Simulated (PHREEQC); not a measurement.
Part of a PHREEQC output (ion-association model, wateq4f.dat) (species under 1e-09 mol/kgw left out):

```
Initial solution 1.

-----------------------------Solution composition------------------------------

	Elements           Molality       Moles

	As(5)             1.000e-04   1.000e-04
	C(4)              1.400e-02   1.400e-02
	Na                2.880e-01   2.880e-01
	P                 2.600e-01   2.600e-01
	S(6)              4.300e-03   4.300e-03

----------------------------Description of solution----------------------------

                                       pH  =   5.520      Charge balance
                                       pe  =   4.000
                        Activity of water  =   0.990
                 Ionic strength (mol/kgw)  =   3.023e-01
                       Mass of water (kg)  =   1.000e+00
                 Total alkalinity (eq/kg)  =   1.930e-02
                       Total CO2 (mol/kg)  =   1.400e-02
                       Temperature (°C)  =  30.00
                  Electrical balance (eq)  =  -2.464e-10
 Percent error, 100*(Cat-|An|)/(Cat+|An|)  =  -0.00
                               Iterations  =   8
                                  Total H  = 1.115189e+02
                                  Total O  = 5.659460e+01

----------------------------Distribution of species----------------------------

                                               Log       Log       Log    mole V
   Species          Molality    Activity  Molality  Activity     Gamma  cm³/mol

   H+              3.865e-06   3.017e-06    -5.413    -5.520    -0.108      0.00
   OH-             7.077e-09   4.750e-09    -8.150    -8.323    -0.173     (0)
   H2O             5.551e+01   9.904e-01     1.744    -0.004     0.000     18.09
As(5)         1.000e-04
   H2AsO4-         9.431e-05   6.898e-05    -4.025    -4.161    -0.136     (0)
   HAsO4-2         5.647e-06   1.616e-06    -5.248    -5.792    -0.543     (0)
   H3AsO4          4.060e-08   4.353e-08    -7.391    -7.361     0.030     (0)
C(4)          1.400e-02
   CO2             1.122e-02   1.203e-02    -1.950    -1.920     0.030     (0)
   HCO3-           2.578e-03   1.855e-03    -2.589    -2.732    -0.143     (0)
   NaHCO3          1.999e-04   2.144e-04    -3.699    -3.669     0.030     (0)
   NaCO3-          2.160e-07   1.554e-07    -6.666    -6.809    -0.143     (0)
   CO3-2           1.183e-07   3.168e-08    -6.927    -7.499    -0.572     (0)
Na            2.880e-01
   Na+             2.846e-01   2.055e-01    -0.546    -0.687    -0.141     (0)
   NaHPO4-         2.062e-03   1.484e-03    -2.686    -2.829    -0.143     (0)
   NaSO4-          1.152e-03   8.287e-04    -2.939    -3.082    -0.143     (0)
   NaHCO3          1.999e-04   2.144e-04    -3.699    -3.669     0.030     (0)
   NaCO3-          2.160e-07   1.554e-07    -6.666    -6.809    -0.143     (0)
P             2.600e-01
   H2PO4-          2.433e-01   1.750e-01    -0.614    -0.757    -0.143     (0)
   HPO4-2          1.453e-02   3.703e-03    -1.838    -2.432    -0.594     (0)
   NaHPO4-         2.062e-03   1.484e-03    -2.686    -2.829    -0.143     (0)
   H3PO4           7.692e-05   8.246e-05    -4.114    -4.084     0.030     (0)
   PO4-3           1.324e-08   6.103e-10    -7.878    -9.214    -1.336     (0)
S(6)          4.300e-03
   SO4-2           3.148e-03   7.799e-04    -2.502    -3.108    -0.606     (0)
   NaSO4-          1.152e-03   8.287e-04    -2.939    -3.082    -0.143     (0)
   HSO4-           3.661e-07   2.557e-07    -6.436    -6.592    -0.156     (0)

------------------------------Saturation indices-------------------------------

  Phase               SI** log IAP   log K(303 K,   1 atm)

  As2O5(cr)       -22.85    -14.71    8.14  As2O5
  CO2(g)           -0.40     -1.92   -1.52  CO2
  H2(g)           -19.04    -22.21   -3.17  H2
  H2O(g)           -1.39     -0.00    1.38  H2O
  Mirabilite       -3.64     -4.52   -0.88  Na2SO4:10H2O
  Nahcolite        -2.92     -3.42   -0.50  NaHCO3
  Natron           -7.79     -8.92   -1.12  Na2CO3:10H2O
  O2(g)           -43.45    -46.38   -2.93  O2
  Thenardite       -4.30     -4.48   -0.19  Na2SO4
  Thermonatrite    -8.97     -8.88    0.09  Na2CO3:H2O
  Trona           -11.29    -12.30   -1.01  NaHCO3:Na2CO3:2H2O

**For a gas, SI = log10(fugacity). Fugacity = pressure * phi / 1 atm.
  For ideal gases, phi = 1.
```

Problem. What share of the C does its main species hold, and what mean charge does dissolved C carry?

Solution. CO2 holds 80 % of the C; over all its species the charge per C is -0.18.

Precipitation was switched off in this run. Species that the database lacks are ignored. H3PO4, which wateq4f.dat lacks, is added to it with the constant of phreeqc.dat. Rows of some solids may be left out of the saturation table. The pe isn't typed and stays at its default of 4, so the indices of metals, sulfur and redox gases mean little.
